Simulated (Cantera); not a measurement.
Feed: 1 mol SiH2Cl2, a varied amount of C2H4, 1400 mol H2, 0.014 mol C3H8, equilibrated at 330 Pa.

Equilibrium computed with Cantera from the NASA thermochemical tables; the gas is ideal and each condensed phase is pure. Candidate condensed phases: C, C6H6, C7H8, C8H18, Si, SiC; 109 gas species. Mutual solubility and eutectic melting of coexisting phases are not modelled. The tables' values for SiCl3 are old estimates. Rates play no part.

Stable condensed phases, one row left out:

```
T in °C \ n(C2H4) in mol
         0.028  0.04 0.056 0.078  0.11  0.15  0.22   0.3  0.43   0.6  0.84   1.2
   2025      A     A     A     A     A     A     A     A     A     A     A     A
   1950      A     A     A     A     A     A     A     A     A     A     A     A
   1875      A     A     A     A     A     A     A     A     A     A     A     A
   1725      A     A     A     A     A     A     A     A     A     A     A     B
   1650      A     A     A     C     C     C     C     C     C     C     C     D
   1575      C     C     C     C     C     C     C     C     C     C     D     D
   1500      C     C     C     C     C     C     C     C     C     C     D     D
   1425      E     E     E     E     E     E     E     E     C     D     D     D
   1350      E     E     E     E     E     E     E     E     E     D     D     D
   1275      E     E     E     E     E     E     E     E     E     D     D     D
   1200      E     E     E     E     E     E     E     E     E     D     D     D
   1125      E     E     E     E     E     E     E     E     E     D     D     D
   1050      E     E     E     E     E     E     E     E     E     D     D     D
```

A: gas only; B: C; C: SiC; D: C + SiC; E: Si + SiC.

### Question
Give the row for 1800 °C.

### Answer
0.028: gas only; 0.04: gas only; 0.056: gas only; 0.078: gas only; 0.11: gas only; 0.15: gas only; 0.22: gas only; 0.3: gas only; 0.43: gas only; 0.6: gas only; 0.84: gas only; 1.2: gas only.
